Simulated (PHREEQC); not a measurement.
Part of a PHREEQC output (ion-association model, phreeqc.dat) (species under 1e-09 mol/kgw left out):

```
Initial solution 1.

-----------------------------Solution composition------------------------------

	Elements           Molality       Moles

	F                 6.600e-03   6.600e-03
	N(-3)             1.200e-03   1.200e-03
	P                 2.200e-02   2.200e-02
	Si                7.000e-04   7.000e-04

----------------------------Description of solution----------------------------

                                       pH  =   2.005      Charge balance
                                       pe  =   4.000
    Specific Conductance (µS/cm,  10°C)  = 2683
                        Density (g/cm³)  =   1.00106
                               Volume (L)  =   1.00127
                        Activity of water  =   0.999
                 Ionic strength (mol/kgw)  =   1.275e-02
                       Mass of water (kg)  =   1.000e+00
                 Total alkalinity (eq/kg)  =  -2.740e-02
                       Temperature (°C)  =  10.00
                  Electrical balance (eq)  =  -2.006e-13
 Percent error, 100*(Cat-|An|)/(Cat+|An|)  =  -0.00
                               Iterations  =  10
                                  Total H  = 1.110863e+02
                                  Total O  = 5.559445e+01

----------------------------Distribution of species----------------------------

                                               Log       Log       Log    mole V
   Species          Molality    Activity  Molality  Activity     Gamma  cm³/mol

   H+              1.091e-02   9.896e-03    -1.962    -2.005    -0.042      0.00
   H2O             5.551e+01   9.994e-01     1.744    -0.000     0.000     18.02
F             6.600e-03
   HF              2.503e-03   2.511e-03    -2.601    -2.600     0.001     11.64
   SiF6-2          6.410e-04   4.140e-04    -3.193    -3.383    -0.190     41.44
   F-              2.464e-04   2.197e-04    -3.608    -3.658    -0.050     -1.61
   HF2-            2.046e-06   1.830e-06    -5.689    -5.738    -0.049     21.15
N(-3)         1.200e-03
   NH4+            1.200e-03   1.066e-03    -2.921    -2.972    -0.051     17.35
P             2.200e-02
   H3PO4           1.142e-02   1.146e-02    -1.942    -1.941     0.001     46.38
   H2PO4-          1.058e-02   9.493e-03    -1.976    -2.023    -0.047     33.60
   HPO4-2          8.441e-08   5.452e-08    -7.074    -7.263    -0.190      7.28
Si            7.000e-04
   SiF6-2          6.410e-04   4.140e-04    -3.193    -3.383    -0.190     41.44
   H4SiO4          5.898e-05   5.915e-05    -4.229    -4.228     0.001     53.67

------------------------------Saturation indices-------------------------------

  Phase               SI** log IAP   log K(283 K,   1 atm)

  Chalcedony       -0.49     -4.23   -3.73  SiO2
  H2(g)           -12.04    -15.09   -3.05  H2
  H2O(g)           -1.91     -0.00    1.91  H2O
  NH3(g)          -12.83    -10.70    2.13  NH3
  O2(g)           -64.53    -67.30   -2.77  O2
  Quartz           -0.01     -4.23   -4.21  SiO2
  SiO2(a)          -1.39     -4.23   -2.84  SiO2

**For a gas, SI = log10(fugacity). Fugacity = pressure * phi / 1 atm.
  For ideal gases, phi = 1.
```

Problem. What share of the F does its main species hold, and what mean charge does dissolved F carry?

Solution. SiF6-2 holds 58 % of the F; over all its species the charge per F is -0.23.

Precipitation was switched off in this run. At this temperature some constants are extrapolated from 25 °C, and those without enthalpy data are left unchanged. SiF6-2 is the database's only silicon fluoride. Rows of some solids may be left out of the saturation table. The pe isn't typed and stays at its default of 4, so the indices of metals, sulfur and redox gases mean little. The printed conductance leaves out ions that have no diffusion coefficient in the database. Solids whose constants lack an enthalpy keep their 25 °C log K in the table.
